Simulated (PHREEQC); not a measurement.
A solution holds 0.0011 mol/kgw NaOH, 0.015 mol/kgw K2SiO3 and 0.00028 mol/kgw (CH3)4NCl, at 20 °C. Closed to the air; pH follows from the charge balance.

The numbers come from PHREEQC with the ion-association model, phreeqc.dat.

Problem. Give the saturation index SI = log(IAP/K) of Quartz (SiO2), Chalcedony (SiO2), SiO2(a) (SiO2), before anything precipitates. Which could form?

Solution. Quartz -0.24; Chalcedony -0.68; SiO2(a) -1.54. All of them are undersaturated. (pH 12.25.)

(CH3)4N+ isn't in the database: it is added as a free cation with an ion size of 4 Å.

A positive SI says that a solid can form, not how fast.
